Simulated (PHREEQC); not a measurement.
Part of a PHREEQC output (Pitzer model, pitzer.dat) (species under 1e-09 mol/kgw left out):

```
Initial solution 1.

-----------------------------Solution composition------------------------------

	Elements           Molality       Moles

	Ca                4.090e-04   4.090e-04
	Cl                4.280e-02   4.280e-02
	K                 3.390e-03   3.390e-03
	Mg                4.630e-03   4.630e-03
	Mn                1.580e-03   1.580e-03
	Na                1.200e-01   1.200e-01
	S(6)              4.900e-02   4.900e-02
	Sr                3.980e-03   3.980e-03

----------------------------Description of solution----------------------------

                                       pH  =   2.260
                                       pe  =   4.000
    Specific Conductance (µS/cm,  70°C)  = 30838
                        Density (g/cm³)  =   0.98537
                               Volume (L)  =   1.02470
                        Activity of water  =   0.996
                 Ionic strength (mol/kgw)  =   1.785e-01
                       Mass of water (kg)  =   1.000e+00
                 Total alkalinity (eq/kg)  =  -2.621e-02
                       Temperature (°C)  =  70.00
                  Electrical balance (eq)  =   3.000e-02
 Percent error, 100*(Cat-|An|)/(Cat+|An|)  =  10.92
                               Iterations  =   9
                         Gamma iterations  =   4
                      Osmotic coefficient  =   0.85789
                         Density of water  =   0.97776
                                  Total H  = 1.110386e+02
                                  Total O  = 5.570222e+01

----------------------------Distribution of species----------------------------

                                                    MacInnes  MacInnes
                                MacInnes       Log       Log       Log    mole V
   Species          Molality    Activity  Molality  Activity     Gamma  cm³/mol

   H+              7.766e-03   5.495e-03    -2.110    -2.260    -0.150      0.00
   H2O             5.551e+01   9.964e-01     1.744    -0.002     0.000     18.43
Ca            4.090e-04
   Ca+2            4.090e-04   7.288e-05    -3.388    -4.137    -0.749    -17.29
Cl            4.280e-02
   Cl-             4.280e-02   3.045e-02    -1.369    -1.516    -0.148     18.30
K             3.390e-03
   K+              3.390e-03   2.402e-03    -2.470    -2.620    -0.150     10.25
Mg            4.630e-03
   Mg+2            4.630e-03   9.617e-04    -2.334    -3.017    -0.683    -22.38
Mn            1.580e-03
   Mn+2            1.580e-03   3.024e-04    -2.801    -3.519    -0.718    -18.00
Na            1.200e-01
   Na+             1.200e-01   8.687e-02    -0.921    -1.061    -0.140      0.39
S(6)          4.900e-02
   SO4-2           3.056e-02   6.497e-03    -1.515    -2.187    -0.672     17.06
   HSO4-           1.844e-02   1.294e-02    -1.734    -1.888    -0.154     41.91
Sr            3.980e-03
   Sr+2            3.980e-03   7.064e-04    -2.400    -3.151    -0.751    -17.67

------------------------------Saturation indices-------------------------------

  Phase               SI** log IAP   log K(343 K,   1 atm)

  Arcanite         -5.91     -7.43   -1.52  K2SO4
  Bischofite      -10.10     -6.06    4.04  MgCl2:6H2O
  Brucite         -13.67    -24.08  -10.41  Mg(OH)2
  Carnallite      -14.58    -10.20    4.38  KMgCl3:6H2O
  Celestite         1.59     -5.34   -6.93  SrSO4
  Epsomite         -3.61     -5.22   -1.61  MgSO4:7H2O
  Glaserite       -10.07    -13.29   -3.23  NaK3(SO4)2
  Glauberite       -4.62    -10.63   -6.01  Na2Ca(SO4)2
  Goergeyite      -10.22    -39.05  -28.83  K2Ca5(SO4)6H2O
  Gypsum           -1.57     -6.33   -4.76  CaSO4:2H2O
  H2O(g)           -0.52     -0.00    0.51  H2O
  Halite           -4.19     -2.58    1.62  NaCl
  Hexahydrite      -3.52     -5.21   -1.69  MgSO4:6H2O
  Kainite          -9.15     -9.34   -0.19  KMgClSO4:3H2O
  Kieserite        -3.96     -5.21   -1.25  MgSO4:H2O
  Leonhardite      -4.32     -5.21   -0.89  MgSO4:4H2O
  Leonite          -8.66    -12.64   -3.98  K2Mg(SO4)2:4H2O
  MgCl2_2H2O      -17.35     -6.05   11.30  MgCl2:2H2O
  MgCl2_4H2O      -12.13     -6.06    6.07  MgCl2:4H2O
  Mirabilite       -4.39     -4.33    0.07  Na2SO4:10H2O
  Misenite        -39.02    -49.83  -10.81  K8H6(SO4)7
  Pentahydrite     -3.93     -5.21   -1.28  MgSO4:5H2O
  Polyhalite      -11.54    -25.28  -13.74  K2MgCa2(SO4)4:2H2O
  Portlandite     -20.01    -25.20   -5.19  Ca(OH)2
  Schoenite        -8.31    -12.64   -4.33  K2Mg(SO4)2:6H2O
  Sylvite          -5.37     -4.14    1.23  KCl
  Syngenite        -6.57    -13.75   -7.18  K2Ca(SO4)2:H2O
  Thenardite       -3.78     -4.31   -0.53  Na2SO4

**For a gas, SI = log10(fugacity). Fugacity = pressure * phi / 1 atm.
  For ideal gases, phi = 1.
```

Q: What share of the S does its main species hold, and what mean charge does dissolved S carry?

A: SO4-2 holds 62 % of the S; over all its species the charge per S is -1.62.

No solid was allowed to form. Examples of supersaturated solids here: Celestite. Others may be too. Away from 25 °C the constants follow the database's enthalpies or fits; those with neither stay at their 25 °C values. Rows of some solids may be left out of the saturation table. The pe isn't typed and stays at its default of 4, so the indices of metals, sulfur and redox gases mean little. Solids whose constants lack an enthalpy keep their 25 °C log K in the table.
